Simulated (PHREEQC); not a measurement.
Dissolve 0.047 mol/kgw H3AsO3 and 0.27 mol/kgw NH3 at 25 °C. Closed to the air; pH follows from the charge balance.

Model: ion-association model, wateq4f.dat, run in PHREEQC.

```tsv
quantity	before	after
pH	10.05	9.91
ionic strength (mol/kgw)	0.0427	0.000486
NH4+ (mol/kgw)	0.0427	0.000486
H2AsO3- (mol/kgw)	0.0426	0.000402
H3AsO3 (mol/kgw)	0.00440	6.77e-5
SI of Arsenolite (As2O3)	-3.32	-6.96
```

Which change was made?
(A) diluted 100-fold with water
(B) temperature from 25 to 15 °C
(C) temperature from 25 to 75 °C
(D) 0.041 mol/kgw CsOH added
(E) diluted 2-fold with water

A, diluted 100-fold with water

This is a speciation only: nothing precipitates in the calculation.
